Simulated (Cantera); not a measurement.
What does this Cantera script print?

```python
import numpy as np
import cantera as ct

gas = ct.Solution("gri30.yaml")
gas.TPX = 323, 101325, {'CH3OH': 1, 'O2': 1.07, 'N2': 4.03}
flame = ct.FreeFlame(gas, width=0.04)
flame.set_refine_criteria(ratio=3, slope=0.08, curve=0.16)
flame.transport_model = "mixture-averaged"
flame.solve(loglevel=0, auto=True)
flame.transport_model = "multicomponent"
flame.soret_enabled = True
flame.solve(loglevel=0, refine_grid=True)
z, T = flame.grid, flame.T
thick = (T[-1] - T[0]) / np.gradient(T, z).max()
show = ['CH3OH', 'O2', 'CH2CO', 'HO2', 'H2O2', 'H2O']
print(f"laminar burning velocity  {flame.velocity[0] * 100:.3f} cm/s")
print(f"burnt temperature         {T[-1]:.1f} K")
print(f"thermal thickness         {thick * 1e3:.4f} mm")
print(f"grid points               {len(z)}")
z0 = z[flame.heat_release_rate.argmax()]
print(f"{'z/mm':>9s}{'T/K':>9s}{'u/(m/s)':>9s}" + "".join(f"{s:>11s}" for s in show))
rows = []
for k in (-3, -2, -1.5, -1, -0.5, -0.25, 0, 0.25, 0.5, 1, 2, 4, 8):
    zz = z0 + k * thick
    rows.append([k * thick, np.interp(zz, z, T), np.interp(zz, z, flame.velocity),
                 *(np.interp(zz, z, flame.X[gas.species_index(s)]) for s in show)])
    print(f"{rows[-1][0] * 1e3:9.3f}{rows[-1][1]:9.1f}{rows[-1][2]:9.3f}" + "".join(f"{x:11.3e}" for x in rows[-1][3:]))
```

It prints:

```
laminar burning velocity  53.761 cm/s
burnt temperature         2042.2 K
thermal thickness         0.2802 mm
grid points               134
     z/mm      T/K  u/(m/s)      CH3OH         O2      CH2CO        HO2       H2O2        H2O
   -0.841    323.1    0.539  1.637e-01  1.751e-01  3.065e-11  5.846e-08  2.373e-07  2.355e-05
   -0.560    325.1    0.544  1.631e-01  1.743e-01  1.193e-09  1.074e-06  4.364e-06  3.728e-04
   -0.420    334.8    0.563  1.622e-01  1.728e-01  1.149e-08  6.292e-06  2.439e-05  1.885e-03
   -0.280    422.2    0.721  1.569e-01  1.649e-01  2.574e-07  7.459e-05  2.105e-04  1.395e-02
   -0.140    861.6    1.544  1.144e-01  1.260e-01  3.522e-06  8.475e-04  1.193e-03  7.121e-02
   -0.070   1250.4    2.338  6.244e-02  8.714e-02  8.604e-06  2.295e-03  1.694e-03  1.242e-01
    0.000   1630.4    3.182  9.619e-03  4.718e-02  1.553e-05  1.589e-03  2.287e-04  1.812e-01
    0.070   1765.2    3.475  1.343e-04  2.414e-02  3.946e-06  4.572e-05  9.966e-07  2.099e-01
    0.140   1807.5    3.547  5.182e-07  1.164e-02  2.669e-07  6.898e-06  3.428e-07  2.208e-01
    0.280   1852.9    3.613  3.332e-09  3.747e-03  1.977e-09  2.347e-06  2.706e-07  2.241e-01
    0.560   1899.2    3.683  5.252e-12  1.665e-03  5.132e-12  1.126e-06  1.850e-07  2.231e-01
    1.121   1945.7    3.763  1.194e-14  9.335e-04  3.046e-15  6.481e-07  1.153e-07  2.254e-01
    2.242   1986.6    3.834  1.049e-14  4.326e-04  8.393e-16  3.104e-07  6.247e-08  2.288e-01
```

Computed with Cantera and GRI-Mech 3.0 (53 species, 325 reactions). GRI-Mech 3.0 was tuned for natural gas; its chemistry of methanol as a main component is partial and can be far from experiment. Burning velocities carry a grid error of a few per cent, more on coarse grids.
